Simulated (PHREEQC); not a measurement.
Part of a PHREEQC output (ion-association model, wateq4f.dat) (species under 1e-09 mol/kgw left out):

```
Initial solution 1.

-----------------------------Solution composition------------------------------

	Elements           Molality       Moles

	Al                1.060e-01   1.060e-01
	Br                2.400e-01   2.400e-01
	Cl                7.000e-04   7.000e-04
	Na                2.407e-01   2.407e-01
	S(6)              1.594e-01   1.594e-01
	Zn                3.500e-04   3.500e-04

----------------------------Description of solution----------------------------

                                       pH  =   3.784      Charge balance
                                       pe  =   4.000
                        Activity of water  =   0.989
                 Ionic strength (mol/kgw)  =   4.486e-01
                       Mass of water (kg)  =   1.000e+00
                 Total alkalinity (eq/kg)  =  -2.439e-10
                       Temperature (°C)  =  25.00
                  Electrical balance (eq)  =  -2.557e-10
 Percent error, 100*(Cat-|An|)/(Cat+|An|)  =  -0.00
                               Iterations  =  13
                                  Total H  = 1.110133e+02
                                  Total O  = 5.614412e+01

----------------------------Distribution of species----------------------------

                                               Log       Log       Log    mole V
   Species          Molality    Activity  Molality  Activity     Gamma  cm³/mol

   H+              2.142e-04   1.645e-04    -3.669    -3.784    -0.115      0.00
   H2O             5.551e+01   9.893e-01     1.744    -0.005     0.000     18.07
Al            1.060e-01
   AlSO4+          6.861e-02   4.621e-02    -1.164    -1.335    -0.172     (0)
   Al(SO4)2-       1.927e-02   1.298e-02    -1.715    -1.887    -0.172     (0)
   Al+3            1.770e-02   1.645e-03    -1.752    -2.784    -1.032     (0)
   AlOH+2          4.141e-04   9.831e-05    -3.383    -4.007    -0.624     (0)
   Al(OH)2+        6.639e-06   4.634e-06    -5.178    -5.334    -0.156     (0)
   AlHSO4+2        2.357e-06   6.739e-07    -5.628    -6.171    -0.544     (0)
   Al(OH)3         3.704e-09   4.107e-09    -8.431    -8.386     0.045     (0)
Br            2.400e-01
   Br-             2.400e-01   1.755e-01    -0.620    -0.756    -0.136     (0)
   ZnBr+           3.478e-06   2.543e-06    -5.459    -5.595    -0.136     (0)
   ZnBr2           1.603e-07   1.777e-07    -6.795    -6.750     0.045     (0)
Cl            7.000e-04
   Cl-             6.999e-04   4.558e-04    -3.155    -3.341    -0.186     (0)
   ZnCl+           1.027e-07   6.759e-08    -6.988    -7.170    -0.182     (0)
Na            2.407e-01
   Na+             2.303e-01   1.638e-01    -0.638    -0.786    -0.148     (0)
   NaSO4-          1.044e-02   7.289e-03    -1.981    -2.137    -0.156     (0)
S(6)          1.594e-01
   AlSO4+          6.861e-02   4.621e-02    -1.164    -1.335    -0.172     (0)
   SO4-2           4.141e-02   8.881e-03    -1.383    -2.052    -0.669     (0)
   Al(SO4)2-       1.927e-02   1.298e-02    -1.715    -1.887    -0.172     (0)
   NaSO4-          1.044e-02   7.289e-03    -1.981    -2.137    -0.156     (0)
   HSO4-           2.109e-04   1.420e-04    -3.676    -3.848    -0.172     (0)
   ZnSO4           1.035e-04   1.147e-04    -3.985    -3.940     0.045     (0)
   Zn(SO4)2-2      2.896e-05   8.280e-06    -4.538    -5.082    -0.544     (0)
   AlHSO4+2        2.357e-06   6.739e-07    -5.628    -6.171    -0.544     (0)
Zn            3.500e-04
   Zn+2            2.138e-04   5.510e-05    -3.670    -4.259    -0.589     (0)
   ZnSO4           1.035e-04   1.147e-04    -3.985    -3.940     0.045     (0)
   Zn(SO4)2-2      2.896e-05   8.280e-06    -4.538    -5.082    -0.544     (0)
   ZnBr+           3.478e-06   2.543e-06    -5.459    -5.595    -0.136     (0)
   ZnBr2           1.603e-07   1.777e-07    -6.795    -6.750     0.045     (0)
   ZnCl+           1.027e-07   6.759e-08    -6.988    -7.170    -0.182     (0)

------------------------------Saturation indices-------------------------------

  Phase               SI** log IAP   log K(298 K,   1 atm)

  Al(OH)3(a)       -2.25      8.55   10.80  Al(OH)3
  Basaluminite      1.91     24.61   22.70  Al4(OH)10SO4
  Bianchite        -4.57     -6.34   -1.76  ZnSO4:6H2O
  Boehmite         -0.03      8.56    8.58  AlOOH
  Diaspore          1.68      8.56    6.88  AlOOH
  Gibbsite          0.44      8.55    8.11  Al(OH)3
  Goslarite        -4.38     -6.34   -1.96  ZnSO4:7H2O
  H2(g)           -15.57    -18.72   -3.15  H2
  H2O(g)           -1.51     -0.00    1.51  H2O
  Halite           -5.71     -4.13    1.58  NaCl
  Jurbanite         2.17     -1.06   -3.23  AlOHSO4
  Mirabilite       -2.56     -3.67   -1.11  Na2SO4:10H2O
  O2(g)           -52.06    -54.95   -2.89  O2
  Thenardite       -3.44     -3.62   -0.18  Na2SO4
  Zincite(c)       -7.84      3.30   11.14  ZnO
  Zincosite        -9.32     -6.31    3.01  ZnSO4
  Zn(OH)2-a        -9.15      3.30   12.45  Zn(OH)2
  Zn(OH)2-b        -8.45      3.30   11.75  Zn(OH)2
  Zn(OH)2-c        -8.90      3.30   12.20  Zn(OH)2
  Zn(OH)2-e        -8.20      3.30   11.50  Zn(OH)2
  Zn(OH)2-g        -8.41      3.30   11.71  Zn(OH)2
  Zn2(OH)2SO4     -10.51     -3.01    7.50  Zn2(OH)2SO4
  Zn2(OH)3Cl      -15.72     -0.52   15.20  Zn2(OH)3Cl
  Zn3O(SO4)2      -28.34     -9.32   19.02  ZnO:2ZnSO4
  Zn4(OH)6SO4     -24.81      3.59   28.40  Zn4(OH)6SO4
  Zn5(OH)8Cl2     -36.24      2.26   38.50  Zn5(OH)8Cl2
  ZnBr2:2H2O      -10.99     -5.78    5.21  ZnBr2:2H2O
  ZnCl2           -17.97    -10.94    7.03  ZnCl2
  ZnMetal         -38.02    -12.26   25.76  Zn
  ZnO(a)           -8.01      3.30   11.31  ZnO
  ZnSO4:H2O        -5.75     -6.32   -0.57  ZnSO4:H2O

**For a gas, SI = log10(fugacity). Fugacity = pressure * phi / 1 atm.
  For ideal gases, phi = 1.
```

Question: What share of the Na does its main species hold, and what mean charge does dissolved Na carry?

Answer: Na+ holds 96 % of the Na; over all its species the charge per Na is 0.91.

No solid was allowed to form. Saturation is exceeded, for instance for Basaluminite, Gibbsite (slow to form); the values hold only as long as no solid forms. Rows of some solids may be left out of the saturation table. The pe isn't typed and stays at its default of 4, so the indices of metals, sulfur and redox gases mean little.
